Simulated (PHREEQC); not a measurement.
Part of a PHREEQC output (ion-association model, phreeqc.dat) (species under 1e-09 mol/kgw left out):

```
Initial solution 1.

-----------------------------Solution composition------------------------------

	Elements           Molality       Moles

	K                 9.600e-03   9.600e-03
	Na                3.500e-03   3.500e-03
	P                 9.600e-03   9.600e-03

----------------------------Description of solution----------------------------

                                       pH  =   6.796      Charge balance
                                       pe  =   4.000
    Specific Conductance (µS/cm,  25°C)  = 1281
                        Density (g/cm³)  =   0.99811
                               Volume (L)  =   1.00328
                        Activity of water  =   1.000
                 Ionic strength (mol/kgw)  =   1.649e-02
                       Mass of water (kg)  =   1.000e+00
                 Total alkalinity (eq/kg)  =   3.500e-03
                       Temperature (°C)  =  25.00
                  Electrical balance (eq)  =   6.366e-17
 Percent error, 100*(Cat-|An|)/(Cat+|An|)  =   0.00
                               Iterations  =   7
                                  Total H  = 1.110281e+02
                                  Total O  = 5.554462e+01

----------------------------Distribution of species----------------------------

                                               Log       Log       Log    mole V
   Species          Molality    Activity  Molality  Activity     Gamma  cm³/mol

   H+              1.784e-07   1.599e-07    -6.749    -6.796    -0.047      0.00
   OH-             7.216e-08   6.327e-08    -7.142    -7.199    -0.057     -4.00
   H2O             5.551e+01   9.996e-01     1.744    -0.000     0.000     18.07
K             9.600e-03
   K+              9.561e-03   8.389e-03    -2.019    -2.076    -0.057      9.09
   KHPO4-          3.874e-05   3.426e-05    -4.412    -4.465    -0.053     38.22
Na            3.500e-03
   Na+             3.486e-03   3.074e-03    -2.458    -2.512    -0.055     -1.34
   NaHPO4-         1.420e-05   1.256e-05    -4.848    -4.901    -0.053     34.67
P             9.600e-03
   H2PO4-          6.100e-03   5.395e-03    -2.215    -2.268    -0.053     33.32
   HPO4-2          3.447e-03   2.095e-03    -2.463    -2.679    -0.216      7.08
   KHPO4-          3.874e-05   3.426e-05    -4.412    -4.465    -0.053     38.22
   NaHPO4-         1.420e-05   1.256e-05    -4.848    -4.901    -0.053     34.67
   H3PO4           1.265e-07   1.270e-07    -6.898    -6.896     0.002     47.41
   PO4-3           1.887e-08   5.905e-09    -7.724    -8.229    -0.504    -22.43

------------------------------Saturation indices-------------------------------

  Phase               SI** log IAP   log K(298 K,   1 atm)

  H2(g)           -21.64    -24.74   -3.10  H2
  H2O(g)           -1.50     -0.00    1.50  H2O
  O2(g)           -40.00    -42.90   -2.89  O2

**For a gas, SI = log10(fugacity). Fugacity = pressure * phi / 1 atm.
  For ideal gases, phi = 1.
```

What share of the P does its main species hold, and what mean charge does dissolved P carry?

H2PO4- holds 64 % of the P; over all its species the charge per P is -1.36.

Precipitation was switched off in this run. Complexes and solids missing from the database can't appear. Rows of some solids may be left out of the saturation table. The pe isn't typed and stays at its default of 4, so the indices of metals, sulfur and redox gases mean little.
